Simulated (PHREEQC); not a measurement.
Part of a PHREEQC output (ion-association model, phreeqc.dat) (species under 1e-09 mol/kgw left out):

```
Initial solution 1.

-----------------------------Solution composition------------------------------

	Elements           Molality       Moles

	C(4)              9.510e-03   9.510e-03
	K                 1.222e-02   1.222e-02

----------------------------Description of solution----------------------------

                                       pH  =   9.762      Charge balance
                                       pe  =   4.000
    Specific Conductance (µS/cm,  25°C)  = 1439
                        Density (g/cm³)  =   0.99783
                               Volume (L)  =   1.00323
                        Activity of water  =   1.000
                 Ionic strength (mol/kgw)  =   1.487e-02
                       Mass of water (kg)  =   1.000e+00
                 Total alkalinity (eq/kg)  =   1.222e-02
                       Total CO2 (mol/kg)  =   9.510e-03
                       Temperature (°C)  =  25.00
                  Electrical balance (eq)  =  -1.016e-11
 Percent error, 100*(Cat-|An|)/(Cat+|An|)  =  -0.00
                               Iterations  =   8
                                  Total H  = 1.110194e+02
                                  Total O  = 5.553481e+01

----------------------------Distribution of species----------------------------

                                               Log       Log       Log    mole V
   Species          Molality    Activity  Molality  Activity     Gamma  cm³/mol

   OH-             6.627e-05   5.844e-05    -4.179    -4.233    -0.055     -4.01
   H2O             5.551e+01   9.996e-01     1.744    -0.000     0.000     18.07
C(4)          9.510e-03
   HCO3-           6.862e-03   6.099e-03    -2.164    -2.215    -0.051     24.80
   CO3-2           2.646e-03   1.652e-03    -2.577    -2.782    -0.205     -4.93
   CO2             2.367e-06   2.375e-06    -5.626    -5.624     0.001     34.43
K             1.222e-02
   K+              1.222e-02   1.078e-02    -1.913    -1.967    -0.054      9.09

------------------------------Saturation indices-------------------------------

  Phase               SI** log IAP   log K(298 K,   1 atm)

  CO2(g)           -4.16     -5.62   -1.47  CO2
  H2(g)           -27.57    -30.67   -3.10  H2
  H2O(g)           -1.50     -0.00    1.50  H2O
  O2(g)           -28.14    -31.03   -2.89  O2

**For a gas, SI = log10(fugacity). Fugacity = pressure * phi / 1 atm.
  For ideal gases, phi = 1.
```

### Question
What share of the C does its main species hold, and what mean charge does dissolved C carry?

### Answer
HCO3- holds 72 % of the C; over all its species the charge per C is -1.28.

No solid was allowed to form. Rows of some solids may be left out of the saturation table. The pe isn't typed and stays at its default of 4, so the indices of metals, sulfur and redox gases mean little.
